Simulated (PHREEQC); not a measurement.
PHREEQC input (Pitzer model, pitzer.dat):

```
SOLUTION 1
  temp 25
  units mol/kgw
  pH 7 charge
  Cl 0.0079
  K 0.0079
  B 0.12
END
```

Output (species under 1e-12 mol/kgw left out):

```
Initial solution 1.

-----------------------------Solution composition------------------------------

	Elements           Molality       Moles

	B                 1.200e-01   1.200e-01
	Cl                7.900e-03   7.900e-03
	K                 7.900e-03   7.900e-03

----------------------------Description of solution----------------------------

                                       pH  =   4.944      Charge balance
                                       pe  =   4.000
    Specific Conductance (µS/cm,  25°C)  = 1114
                        Density (g/cm³)  =   1.00012
                               Volume (L)  =   1.00789
                        Activity of water  =   0.998
                 Ionic strength (mol/kgw)  =   7.912e-03
                       Mass of water (kg)  =   1.000e+00
                 Total alkalinity (eq/kg)  =   1.077e-14
                       Temperature (°C)  =  25.00
                  Electrical balance (eq)  =  -3.482e-14
 Percent error, 100*(Cat-|An|)/(Cat+|An|)  =  -0.00
                               Iterations  =  10
                         Gamma iterations  =   3
                      Osmotic coefficient  =   0.99586
                         Density of water  =   0.99704
                                  Total H  = 1.113724e+02
                                  Total O  = 5.586621e+01

----------------------------Distribution of species----------------------------

                                                    MacInnes  MacInnes
                                MacInnes       Log       Log       Log    mole V
   Species          Molality    Activity  Molality  Activity     Gamma  cm³/mol

   H+              1.217e-05   1.136e-05    -4.915    -4.944    -0.030      0.00
   OH-             9.956e-10   8.885e-10    -9.002    -9.051    -0.049     -4.05
   H2O             5.551e+01   9.976e-01     1.744    -0.001     0.000     18.07
B             1.200e-01
   B(OH)3          1.200e-01   1.199e-01    -0.921    -0.921    -0.000     39.23
   B(OH)4-         6.831e-06   6.070e-06    -5.166    -5.217    -0.051     (0)
   B3O3(OH)4-      5.342e-06   4.517e-06    -5.272    -5.345    -0.073     (0)
   B4O5(OH)4-2     1.859e-10   1.184e-10    -9.731    -9.927    -0.196     (0)
Cl            7.900e-03
   Cl-             7.900e-03   7.192e-03    -2.102    -2.143    -0.041     18.13
K             7.900e-03
   K+              7.900e-03   7.108e-03    -2.102    -2.148    -0.046      9.06

------------------------------Saturation indices-------------------------------

  Phase               SI** log IAP   log K(298 K,   1 atm)

  Boric_acid,s     -0.89     -0.92   -0.03  B(OH)3
  H2O(g)           -1.50     -0.00    1.50  H2O
  K2B4O7:4H2O     -12.00      1.91   13.91  K2B4O7:4H2O
  KB5O8:4H2O       -6.48     -1.81    4.67  KB5O8:4H2O
  Sylvite          -5.19     -4.29    0.90  KCl

**For a gas, SI = log10(fugacity). Fugacity = pressure * phi / 1 atm.
  For ideal gases, phi = 1.
```

This is a speciation only: nothing precipitates in the calculation. Complexes and solids missing from the database can't appear. Rows of some solids may be left out of the saturation table. The pe isn't typed and stays at its default of 4, so the indices of metals, sulfur and redox gases mean little.
